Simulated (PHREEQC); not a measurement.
Part of a PHREEQC output (ion-association model, wateq4f.dat) (species under 1e-09 mol/kgw left out):

```
Initial solution 1.

-----------------------------Solution composition------------------------------

	Elements           Molality       Moles

	Cl                4.790e-01   4.790e-01
	Cu(2)             2.172e-01   2.172e-01
	S(6)              7.200e-03   7.200e-03

----------------------------Description of solution----------------------------

                                       pH  =   1.368      Charge balance
                                       pe  =   4.000
                        Activity of water  =   0.988
                 Ionic strength (mol/kgw)  =   6.017e-01
                       Mass of water (kg)  =   1.000e+00
                 Total alkalinity (eq/kg)  =  -5.900e-02
                       Temperature (°C)  =  25.00
                  Electrical balance (eq)  =   3.185e-13
 Percent error, 100*(Cat-|An|)/(Cat+|An|)  =   0.00
                               Iterations  =  11
                                  Total H  = 1.110714e+02
                                  Total O  = 5.553502e+01

----------------------------Distribution of species----------------------------

                                               Log       Log       Log    mole V
   Species          Molality    Activity  Molality  Activity     Gamma  cm³/mol

   H+              5.653e-02   4.287e-02    -1.248    -1.368    -0.120      0.00
   H2O             5.551e+01   9.880e-01     1.744    -0.005     0.000     18.07
Cl            4.790e-01
   Cl-             4.270e-01   2.694e-01    -0.370    -0.570    -0.200     (0)
   CuCl+           4.477e-02   2.851e-02    -1.349    -1.545    -0.196     (0)
   CuCl2           3.591e-03   4.125e-03    -2.445    -2.385     0.060     (0)
   CuCl3-          6.190e-06   3.942e-06    -5.208    -5.404    -0.196     (0)
   CuCl4-2         2.643e-08   5.323e-09    -7.578    -8.274    -0.696     (0)
Cu(2)         2.172e-01
   Cu+2            1.661e-01   3.933e-02    -0.780    -1.405    -0.626     (0)
   CuCl+           4.477e-02   2.851e-02    -1.349    -1.545    -0.196     (0)
   CuCl2           3.591e-03   4.125e-03    -2.445    -2.385     0.060     (0)
   CuSO4           2.705e-03   3.106e-03    -2.568    -2.508     0.060     (0)
   CuCl3-          6.190e-06   3.942e-06    -5.208    -5.404    -0.196     (0)
   CuCl4-2         2.643e-08   5.323e-09    -7.578    -8.274    -0.696     (0)
   CuOH+           1.423e-08   9.062e-09    -7.847    -8.043    -0.196     (0)
S(6)          7.200e-03
   CuSO4           2.705e-03   3.106e-03    -2.568    -2.508     0.060     (0)
   HSO4-           2.465e-03   1.613e-03    -2.608    -2.792    -0.184     (0)
   SO4-2           2.030e-03   3.869e-04    -2.692    -3.412    -0.720     (0)

------------------------------Saturation indices-------------------------------

  Phase               SI** log IAP   log K(298 K,   1 atm)

  Antlerite       -10.47     -2.18    8.29  Cu3(OH)4SO4
  Atacamite        -6.63      0.71    7.34  Cu2(OH)3Cl
  Brochantite     -16.20     -0.86   15.34  Cu4(OH)6SO4
  Chalcanthite     -2.20     -4.84   -2.64  CuSO4:5H2O
  Cu(OH)2          -7.32      1.32    8.64  Cu(OH)2
  CuOCuSO4        -15.02     -3.49   11.53  CuO:CuSO4
  CuSO4            -7.83     -4.82    3.01  CuSO4
  H2(g)           -10.74    -13.89   -3.15  H2
  H2O(g)           -1.52     -0.01    1.51  H2O
  Langite         -17.65     -0.86   16.79  Cu4(OH)6SO4:H2O
  Melanothallite   -6.27     -2.54    3.73  CuCl2
  O2(g)           -61.73    -64.62   -2.89  O2
  Tenorite         -6.29      1.33    7.62  CuO

**For a gas, SI = log10(fugacity). Fugacity = pressure * phi / 1 atm.
  For ideal gases, phi = 1.
```

Q: What share of the S does its main species hold, and what mean charge does dissolved S carry?

A: CuSO4 holds 38 % of the S; over all its species the charge per S is -0.91.

This is a speciation only: nothing precipitates in the calculation. Rows of some solids may be left out of the saturation table. The pe isn't typed and stays at its default of 4, so the indices of metals, sulfur and redox gases mean little.
